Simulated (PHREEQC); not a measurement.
Synthetic water in mg/L, 20 °C, pH 5.82, pe -1.5:

| constituent | mg/L |
|---|---|
| Na | 1.29 |
| K | 0.0123 |
| Ca | 0.338 |
| Mg | 1.27 |
| Cl | 3.28 |
| S(6) as SO4 | 2.69 |
| Alkalinity as HCO3 | 1.62 |
| Sr | 0.0326 |
| Fe(2) | 0.177 |
| B | 0.000491 |
| Ba | 0.698 |
| Si as SiO2 | 0.0837 |
| Mn(2) | 0.00377 |

Valence states are taken as typed.

All values are PHREEQC results (ion-association model, wateq4f.dat), not measurements.

```tsv
quantity	before	after
CO2 (mol/kgw)	0.000100	0.000222
HCO3- (mol/kgw)	2.81e-5	2.97e-5
MgSO4 (mol/kgw)	2.54e-7	2.53e-7
BaSO4 (mol/kgw)	5.97e-8	5.97e-8
CaSO4 (mol/kgw)	3.79e-8	3.79e-8
MgHCO3+ (mol/kgw)	1.55e-8	1.64e-8
SI of Barite (BaSO4)	+0.13	+0.13
SI of Quartz (SiO2)	-1.80	-1.80
```

Q: Which change was made?
A) Si from 0.0837 to 0.0418 mg/L
B) all concentrations times 2 at the same typed pH
C) temperature from 20 to 85 °C at the same typed pH
D) pH from 5.82 to 5.5 at the same alkalinity

A: D, pH from 5.82 to 5.5 at the same alkalinity

Precipitation was switched off in this run. Some of these states are supersaturated (in Barite, for instance).
